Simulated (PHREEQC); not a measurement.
PHREEQC input (ion-association model, wateq4f.dat):

```
SOLUTION 1
  temp 85
  units mol/kgw
  pH 7 charge
  S(6) 0.006158
  Zn 0.00096
  Cl 0.78
  Ca 0.39
  Na 0.0102
END
```

Output (species under 1e-08 mol/kgw left out):

```
Initial solution 1.

-----------------------------Solution composition------------------------------

	Elements           Molality       Moles

	Ca                3.900e-01   3.900e-01
	Cl                7.800e-01   7.800e-01
	Na                1.020e-02   1.020e-02
	S(6)              6.158e-03   6.158e-03
	Zn                9.600e-04   9.600e-04

----------------------------Description of solution----------------------------

                                       pH  =   3.936      Charge balance
                                       pe  =   4.000
                        Activity of water  =   0.980
                 Ionic strength (mol/kgw)  =   1.170e+00
                       Mass of water (kg)  =   1.000e+00
                 Total alkalinity (eq/kg)  =  -1.960e-04
                       Temperature (°C)  =  85.00
                  Electrical balance (eq)  =   3.953e-14
 Percent error, 100*(Cat-|An|)/(Cat+|An|)  =   0.00
                               Iterations  =   8
                                  Total H  = 1.110126e+02
                                  Total O  = 5.553085e+01

----------------------------Distribution of species----------------------------

                                               Log       Log       Log    mole V
   Species          Molality    Activity  Molality  Activity     Gamma  cm³/mol

   H+              1.618e-04   1.158e-04    -3.791    -3.936    -0.145      0.00
   H2O             5.551e+01   9.799e-01     1.744    -0.009     0.000     18.60
Ca            3.900e-01
   Ca+2            3.858e-01   7.889e-02    -0.414    -1.103    -0.689     (0)
   CaSO4           4.230e-03   5.539e-03    -2.374    -2.257     0.117     (0)
   CaHSO4+         1.396e-05   1.115e-05    -4.855    -4.953    -0.097     (0)
Cl            7.800e-01
   Cl-             7.782e-01   4.314e-01    -0.109    -0.365    -0.256     (0)
   ZnCl+           3.978e-04   2.220e-04    -3.400    -3.654    -0.253     (0)
   ZnCl4-2         1.962e-04   2.572e-05    -3.707    -4.590    -0.882     (0)
   ZnCl3-          1.435e-04   8.006e-05    -3.843    -4.097    -0.253     (0)
   ZnCl2           9.361e-05   1.226e-04    -4.029    -3.912     0.117     (0)
Na            1.020e-02
   Na+             1.018e-02   6.954e-03    -1.992    -2.158    -0.166     (0)
   NaSO4-          1.711e-05   1.056e-05    -4.767    -4.976    -0.210     (0)
S(6)          6.158e-03
   CaSO4           4.230e-03   5.539e-03    -2.374    -2.257     0.117     (0)
   SO4-2           1.875e-03   2.207e-04    -2.727    -3.656    -0.929     (0)
   HSO4-           2.024e-05   1.176e-05    -4.694    -4.930    -0.236     (0)
   NaSO4-          1.711e-05   1.056e-05    -4.767    -4.976    -0.210     (0)
   CaHSO4+         1.396e-05   1.115e-05    -4.855    -4.953    -0.097     (0)
   ZnSO4           1.226e-06   1.605e-06    -5.911    -5.794     0.117     (0)
Zn            9.600e-04
   ZnCl+           3.978e-04   2.220e-04    -3.400    -3.654    -0.253     (0)
   ZnCl4-2         1.962e-04   2.572e-05    -3.707    -4.590    -0.882     (0)
   ZnCl3-          1.435e-04   8.006e-05    -3.843    -4.097    -0.253     (0)
   Zn+2            1.277e-04   2.113e-05    -3.894    -4.675    -0.781     (0)
   ZnCl2           9.361e-05   1.226e-04    -4.029    -3.912     0.117     (0)
   ZnSO4           1.226e-06   1.605e-06    -5.911    -5.794     0.117     (0)
   ZnOH+           1.084e-08   8.665e-09    -7.965    -8.062    -0.097     (0)

------------------------------Saturation indices-------------------------------

  Phase               SI** log IAP   log K(358 K,   1 atm)

  Bianchite        -6.60     -8.38   -1.78  ZnSO4:6H2O
  Goslarite        -6.84     -8.39   -1.55  ZnSO4:7H2O
  Gypsum           -0.01     -4.78   -4.77  CaSO4:2H2O
  H2(g)           -15.87    -19.24   -3.37  H2
  H2O(g)           -0.23     -0.01    0.22  H2O
  Halite           -4.22     -2.52    1.69  NaCl
  Mirabilite       -9.28     -8.06    1.22  Na2SO4:10H2O
  O2(g)           -34.69    -37.80   -3.11  O2
  Portlandite     -12.24      6.75   18.99  Ca(OH)2
  Thenardite       -7.72     -7.97   -0.25  Na2SO4
  Zincite(c)       -5.27      3.19    8.46  ZnO
  Zincosite        -8.98     -8.33    0.65  ZnSO4
  Zn(OH)2-a        -9.27      3.18   12.45  Zn(OH)2
  Zn(OH)2-b        -8.57      3.18   11.75  Zn(OH)2
  Zn(OH)2-c        -9.02      3.18   12.20  Zn(OH)2
  Zn(OH)2-e        -8.32      3.18   11.50  Zn(OH)2
  Zn(OH)2-g        -8.53      3.18   11.71  Zn(OH)2
  Zn2(OH)2SO4     -12.65     -5.15    7.50  Zn2(OH)2SO4
  Zn2(OH)3Cl      -13.13      2.07   15.20  Zn2(OH)3Cl
  Zn3O(SO4)2      -24.88    -13.47   11.41  ZnO:2ZnSO4
  Zn4(OH)6SO4     -27.19      1.21   28.40  Zn4(OH)6SO4
  Zn5(OH)8Cl2     -31.19      7.31   38.50  Zn5(OH)8Cl2
  ZnCl2           -10.29     -5.41    4.88  ZnCl2
  ZnMetal         -33.92    -12.68   21.24  Zn
  ZnO(a)           -8.12      3.19   11.31  ZnO
  ZnSO4:H2O        -6.46     -8.34   -1.88  ZnSO4:H2O

**For a gas, SI = log10(fugacity). Fugacity = pressure * phi / 1 atm.
  For ideal gases, phi = 1.
```

No solid was allowed to form. Caution: at this ionic strength the ion-association model is outside its range; a Pitzer model would be the better tool where its parameters exist. Constants without temperature data keep their 25 °C values here. Rows of some solids may be left out of the saturation table. The pe isn't typed and stays at its default of 4, so the indices of metals, sulfur and redox gases mean little. Solids whose constants lack an enthalpy keep their 25 °C log K in the table.
